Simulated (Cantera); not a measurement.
A closed system holds: 1 mol CCl4, 0.029 mol HCl, held at 1700 K and 10.0 mbar.

Method: chemical equilibrium by Gibbs-energy minimisation in Cantera with the NASA 1993 tables (ideal gas, pure condensed phases). Candidate condensed phases: C, C6H6, C7H8, C8H18; 91 gas species. Kinetics and transport are ignored.

Base state: Cl 0.813, Cl2 0.179, HCl 0.00849, C2Cl2 1.23e-5 (mole fractions); condensed: C(graphite).

Q: What changes in the equilibrium state with this change: CCl4 replaced by C2F6?

A: 
```json
[
 {"species": "CF4", "before": "0", "after": "0.955"},
 {"species": "HF", "before": "0", "after": "0.0186"},
 {"species": "Cl", "before": "0.813", "after": "0.0180"},
 {"species": "Cl2", "before": "0.179", "after": "8.80e-5"},
 {"species": "CF2", "before": "0", "after": "0.00578"},
 {"species": "F", "before": "0", "after": "0.00122"},
 {"species": "CF3", "before": "0", "after": "0.000811"},
 {"species": "CClF3", "before": "0", "after": "0.000386"},
 {"species": "ClF", "before": "0", "after": "1.19e-5"},
 {"species": "C(graphite), mol", "before": "1.000", "after": "0.503"}
]
```
The feed counts by its element totals alone. Gases not in the tables: C2F6 and larger saturated fluorocarbons.
